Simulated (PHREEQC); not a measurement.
Geothermal or formation water (model solution)

A made-up water analysis in mg/kgw, 80 °C, pH 6.3: Na 1610; K 36.6; Ca 202; Mg 174; Cl 3170; S(6) as SO4 487; Alkalinity as HCO3 0.174.

Valence states are taken as typed.

Computed with PHREEQC (Pitzer model, pitzer.dat).

Problem. Give the saturation index SI = log(IAP/K) of Halite (NaCl), Kieserite (MgSO4:H2O), Glauberite (Na2Ca(SO4)2), Mirabilite (Na2SO4:10H2O), before anything precipitates. Which could form?

Solution. Halite -4.07; Kieserite -4.10; Glauberite -5.09; Mirabilite -5.72. All of them are undersaturated. (pH 6.30.)

Constants without temperature data keep their 25 °C values here.
